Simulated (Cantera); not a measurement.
Charge: 1 mol Si, 11 mol HBr, equilibrated at 750 Torr.

Cantera equilibrium calculation (NASA polynomials, part measured and part estimated; ideal gas, pure solids and liquids). Candidate condensed phases: Br2, Si; 19 gas species. The tables' values for SiBr3 are old estimates; treat these amounts as uncertain. Kinetics and transport are ignored. All values below are at 1673 K.

Base state: HBr 0.730, H2 0.162, SiBr4 0.0543, SiBr2 0.0285, SiBr3 0.0118, Br 0.0115, SiHBr3 0.00138, Br2 0.000284 (mole fractions); condensed: gas only.

What changes in the equilibrium state with this change: HBr from 11 to 22 mol?


```csv
species,before,after
HBr,0.730,0.842
H2,0.162,0.0925
SiBr4,0.0543,0.0339
SiBr2,0.0285,0.00759
SiBr3,0.0118,0.00481
Br,0.0115,0.0176
SiH2Br2,1.69e-5,2.57e-6
SiHBr3,0.00138,0.000425
```
